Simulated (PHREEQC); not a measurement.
0.29 g of hydrous ferric oxide (600 m²/g; 0.2 weak and 0.005 strong sites per Fe, Dzombak-Morel constants, diffuse double layer) in 1 kg of water with 0.3 mol/kgw of an inert sodium salt and 0.00012 mol CdCl2, at 25 °C; the pH is set by adding NaOH or the inert anion's acid. Oxygen is held at 0.21 atm. No CO2 enters from the air. Precipitation was switched off in this run.

Base run: PHREEQC, ion-association model, wateq4f.dat. Each further column changes one thing. The table gives surface charge σ (C/m²).

```json
[
 {"pH": "3", "base": "0.368", "background salt from 0.3 to 0.03 mol/kgw": "0.350", "oxide from 0.29 to 1.4 g/kgw": "0.368", "0.0017 mol/kgw CuSO4 added": "0.150"},
 {"pH": "3.67", "base": "0.359", "background salt from 0.3 to 0.03 mol/kgw": "0.305", "oxide from 0.29 to 1.4 g/kgw": "0.360", "0.0017 mol/kgw CuSO4 added": "0.149"},
 {"pH": "4.33", "base": "0.331", "background salt from 0.3 to 0.03 mol/kgw": "0.233", "oxide from 0.29 to 1.4 g/kgw": "0.331", "0.0017 mol/kgw CuSO4 added": "0.147"},
 {"pH": "5", "base": "0.269", "background salt from 0.3 to 0.03 mol/kgw": "0.158", "oxide from 0.29 to 1.4 g/kgw": "0.269", "0.0017 mol/kgw CuSO4 added": "0.155"},
 {"pH": "5.67", "base": "0.191", "background salt from 0.3 to 0.03 mol/kgw": "0.099", "oxide from 0.29 to 1.4 g/kgw": "0.191", "0.0017 mol/kgw CuSO4 added": "?"},
 {"pH": "6.33", "base": "0.124", "background salt from 0.3 to 0.03 mol/kgw": "0.058", "oxide from 0.29 to 1.4 g/kgw": "0.123", "0.0017 mol/kgw CuSO4 added": "0.237"},
 {"pH": "7", "base": "0.072", "background salt from 0.3 to 0.03 mol/kgw": "0.031", "oxide from 0.29 to 1.4 g/kgw": "?", "0.0017 mol/kgw CuSO4 added": "0.258"},
 {"pH": "7.67", "base": "0.039", "background salt from 0.3 to 0.03 mol/kgw": "0.017", "oxide from 0.29 to 1.4 g/kgw": "?", "0.0017 mol/kgw CuSO4 added": "0.242"},
 {"pH": "8.33", "base": "0.008", "background salt from 0.3 to 0.03 mol/kgw": "?", "oxide from 0.29 to 1.4 g/kgw": "-0.008", "0.0017 mol/kgw CuSO4 added": "0.181"},
 {"pH": "9", "base": "-0.027", "background salt from 0.3 to 0.03 mol/kgw": "-0.011", "oxide from 0.29 to 1.4 g/kgw": "-0.046", "0.0017 mol/kgw CuSO4 added": "0.103"},
 {"pH": "9.67", "base": "-0.068", "background salt from 0.3 to 0.03 mol/kgw": "-0.029", "oxide from 0.29 to 1.4 g/kgw": "-0.095", "0.0017 mol/kgw CuSO4 added": "0.044"},
 {"pH": "10.33", "base": "-0.119", "background salt from 0.3 to 0.03 mol/kgw": "-0.057", "oxide from 0.29 to 1.4 g/kgw": "-0.157", "0.0017 mol/kgw CuSO4 added": "?"},
 {"pH": "11", "base": "-0.173", "background salt from 0.3 to 0.03 mol/kgw": "-0.099", "oxide from 0.29 to 1.4 g/kgw": "?", "0.0017 mol/kgw CuSO4 added": "-0.049"}
]
```

Complete the blanks.


- 5.67, 0.0017 mol/kgw CuSO4 added: 0.193
- 7, oxide from 0.29 to 1.4 g/kgw: 0.070
- 7.67, oxide from 0.29 to 1.4 g/kgw: 0.028
- 8.33, background salt from 0.3 to 0.03 mol/kgw: 0.003
- 10.33, 0.0017 mol/kgw CuSO4 added: -0.001
- 11, oxide from 0.29 to 1.4 g/kgw: -0.230

The oxide is taken as insoluble; below pH 4 it would dissolve. In at least one series the solution becomes supersaturated in solids that the run did not let form, among them Cu(OH)2, Brochantite, Antlerite, Atacamite, Cd(OH)2. The database's constant for dissolved Cu(OH)2 is higher than later reviews accept.
